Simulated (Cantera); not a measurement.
A perfectly stirred reactor is fed with C₂H₆ : O₂ : N₂ = 0.0024 : 0.0036 : 1 (molar parts), equivalence ratio 2.3, at 3.60 bar; it is held at 1148 K, and followed from long to short residence time.

Model: GRI-Mech 3.0 (53 species, 325 reactions), integrated in Cantera.

Task: Predict: x(C₂H₆) at τ = 4.90 s; x(O₂) at τ = 4.90 s; x(H₂O₂) at τ = 4.90 s; x(CH₂O) at τ = 4.90 s; x(C₂H₆) at τ = 0.170 s; x(O₂) at τ = 0.170 s; x(H₂O₂) at τ = 0.170 s; x(CH₂O) at τ = 0.170 s.

Result: 
```
Property                   Value
----------------------  --------
x(C₂H₆) at τ = 4.90 s    2.52e-5
x(O₂) at τ = 4.90 s     0.000158
x(H₂O₂) at τ = 4.90 s    1.07e-9
x(CH₂O) at τ = 4.90 s    2.08e-6
x(C₂H₆) at τ = 0.170 s  0.000146
x(O₂) at τ = 0.170 s    0.000836
x(H₂O₂) at τ = 0.170 s   2.16e-8
x(CH₂O) at τ = 0.170 s   1.34e-5
```
